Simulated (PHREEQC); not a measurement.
Part of a PHREEQC output (ion-association model, wateq4f.dat) (species under 1e-09 mol/kgw left out):

```
Initial solution 1.

-----------------------------Solution composition------------------------------

	Elements           Molality       Moles

	As(5)             8.500e-05   8.500e-05
	Cl                7.370e-05   7.370e-05
	N(5)              9.200e-02   9.200e-02
	Na                3.600e-01   3.600e-01
	Pb                4.600e-02   4.600e-02
	S(6)              1.800e-01   1.800e-01

----------------------------Description of solution----------------------------

                                       pH  =   4.430      Charge balance
                                       pe  =   4.000
                        Activity of water  =   0.990
                 Ionic strength (mol/kgw)  =   4.618e-01
                       Mass of water (kg)  =   1.000e+00
                 Total alkalinity (eq/kg)  =  -1.587e-04
                       Temperature (°C)  =  25.00
                  Electrical balance (eq)  =  -9.714e-16
 Percent error, 100*(Cat-|An|)/(Cat+|An|)  =  -0.00
                               Iterations  =  10
                                  Total H  = 1.110128e+02
                                  Total O  = 5.650256e+01

----------------------------Distribution of species----------------------------

                                               Log       Log       Log    mole V
   Species          Molality    Activity  Molality  Activity     Gamma  cm³/mol

   H+              4.841e-05   3.713e-05    -4.315    -4.430    -0.115      0.00
   H2O             5.551e+01   9.899e-01     1.744    -0.004     0.000     18.07
As(5)         8.500e-05
   H2AsO4-         8.419e-05   6.160e-05    -4.075    -4.210    -0.136     (0)
   H3AsO4          4.104e-07   4.564e-07    -6.387    -6.341     0.046     (0)
   HAsO4-2         4.005e-07   1.148e-07    -6.397    -6.940    -0.543     (0)
Cl            7.370e-05
   Cl-             6.811e-05   4.421e-05    -4.167    -4.354    -0.188     (0)
   PbCl+           5.592e-06   4.092e-06    -5.252    -5.388    -0.136     (0)
N(5)          9.200e-02
   NO3-            8.940e-02   5.543e-02    -1.049    -1.256    -0.208     (0)
   PbNO3+          2.605e-03   1.906e-03    -2.584    -2.720    -0.136     (0)
Na            3.600e-01
   Na+             3.251e-01   2.309e-01    -0.488    -0.636    -0.148     (0)
   NaSO4-          3.493e-02   2.432e-02    -1.457    -1.614    -0.157     (0)
Pb            4.600e-02
   PbSO4           2.470e-02   2.747e-02    -1.607    -1.561     0.046     (0)
   Pb(SO4)2-2      1.057e-02   3.030e-03    -1.976    -2.519    -0.543     (0)
   Pb+2            8.112e-03   2.325e-03    -2.091    -2.634    -0.543     (0)
   PbNO3+          2.605e-03   1.906e-03    -2.584    -2.720    -0.136     (0)
   PbCl+           5.592e-06   4.092e-06    -5.252    -5.388    -0.136     (0)
   PbOH+           1.651e-06   1.208e-06    -5.782    -5.918    -0.136     (0)
   Pb2OH+3         1.047e-06   6.288e-08    -5.980    -7.201    -1.221     (0)
S(6)          1.800e-01
   SO4-2           9.911e-02   2.101e-02    -1.004    -1.677    -0.674     (0)
   NaSO4-          3.493e-02   2.432e-02    -1.457    -1.614    -0.157     (0)
   PbSO4           2.470e-02   2.747e-02    -1.607    -1.561     0.046     (0)
   Pb(SO4)2-2      1.057e-02   3.030e-03    -1.976    -2.519    -0.543     (0)
   HSO4-           1.130e-04   7.587e-05    -3.947    -4.120    -0.173     (0)

------------------------------Saturation indices-------------------------------

  Phase               SI** log IAP   log K(298 K,   1 atm)

  Anglesite         3.48     -4.31   -7.79  PbSO4
  As2O5(cr)       -20.90    -12.67    8.23  As2O5
  Cotunnite        -6.57    -11.34   -4.77  PbCl2
  H2(g)           -16.86    -20.01   -3.15  H2
  H2O(g)           -1.51     -0.00    1.51  H2O
  Halite           -6.57     -4.99    1.58  NaCl
  Larnakite         2.19      1.91   -0.28  PbO:PbSO4
  Litharge         -6.50      6.22   12.72  PbO
  Massicot         -6.69      6.22   12.91  PbO
  Minium          -38.17     35.52   73.69  Pb3O4
  Mirabilite       -1.88     -2.99   -1.11  Na2SO4:10H2O
  O2(g)           -49.48    -52.37   -2.89  O2
  Pb(OH)2          -1.93      6.22    8.15  Pb(OH)2
  Pb2O(OH)2       -13.76     12.44   26.20  PbO:Pb(OH)2
  Pb2O3           -31.74     29.30   61.04  Pb2O3
  Pb3(AsO4)2       -0.82    -36.22  -35.40  Pb3(AsO4)2
  Pb3O2SO4         -2.27      8.13   10.40  PbSO4:2PbO
  Pb4(OH)6SO4      -6.76     14.34   21.10  Pb4(OH)6SO4
  Pb4O3SO4         -7.74     14.36   22.10  PbSO4:3PbO
  PbMetal         -14.90    -10.63    4.27  Pb
  PbO:0.3H2O       -6.76      6.22   12.98  PbO:0.33H2O
  Plattnerite     -26.22     23.08   49.30  PbO2
  Thenardite       -2.77     -2.95   -0.18  Na2SO4

**For a gas, SI = log10(fugacity). Fugacity = pressure * phi / 1 atm.
  For ideal gases, phi = 1.
```

Task: What share of the S does its main species hold, and what mean charge does dissolved S carry?

Result: SO4-2 holds 55 % of the S; over all its species the charge per S is -1.41.

No solid was allowed to form. Saturation is exceeded, for instance for Anglesite, Larnakite; the values hold only as long as no solid forms. The database has no arsenate complexes of Pb. Rows of some solids may be left out of the saturation table. The pe isn't typed and stays at its default of 4, so the indices of metals, sulfur and redox gases mean little.
